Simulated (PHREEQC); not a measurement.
Model water analysis in mg/kgw, 45 °C, pH 6.25, pe -1:

```
constituent         mg/kgw
------------------  ------
Na                    1900
K                     1540
Ca                     335
Mg                     311
Cl                    4860
S(6) as SO4           1060
Alkalinity as HCO3   0.128
Mn(2)                 1.58
Br                    18.2
Si as SiO2            90.1
B                    0.592
Sr                    79.9
```

Cl is adjusted to close the charge balance.
Valence states are taken as typed.

Computed with PHREEQC (ion-association model, wateq4f.dat).

This is a speciation only: nothing precipitates in the calculation.

### Question
What ionic strength does the model give?

### Answer
ionic strength 0.183 mol/kgw.

### Question
In which forms is Ca present?

### Answer
Ca+2 89 %, CaSO4 11 % of the Ca.

Examples of supersaturated solids here: Celestite, Quartz (slow to form). Others may be too. Complexes and solids missing from the database can't appear. Away from 25 °C the constants follow the database's enthalpies or fits; those with neither stay at their 25 °C values.
